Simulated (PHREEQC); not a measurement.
Solution (35 °C): 0.011 mol/kgw HBr, 0.15 mol/kgw LiI and 1.7e-05 mol/kgw Ag2SO4. Closed to the air; pH follows from the charge balance.

The numbers come from PHREEQC with the ion-association model, wateq4f.dat.

No solid was allowed to form.

**Question.** What pH does the model give?

**Answer.** pH 2.05.

**Question.** In which forms is Ag present?

**Answer.** AgI4-3 91 %, AgI3-2 8.6 % of the Ag.

Species that the database lacks are ignored.
